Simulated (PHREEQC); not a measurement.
# Metal-bearing waste water

Consider water at 25 °C with 18 mmol/kgw FeSO4, 4.8 mmol/kgw CuCl2 and 0.59 mmol/kgw Na2SO4. Closed to the air; pH follows from the charge balance.

Equilibrium calculation in PHREEQC: ion-association model, wateq4f.dat.

Give the saturation index SI = log(IAP/K) of Melanterite (FeSO4:7H2O), Brochantite (Cu4(OH)6SO4), Tenorite (CuO), before anything precipitates. Which could form?

Melanterite -2.32; Brochantite +1.95; Tenorite -0.15. Supersaturated: Brochantite. (pH 5.15.)
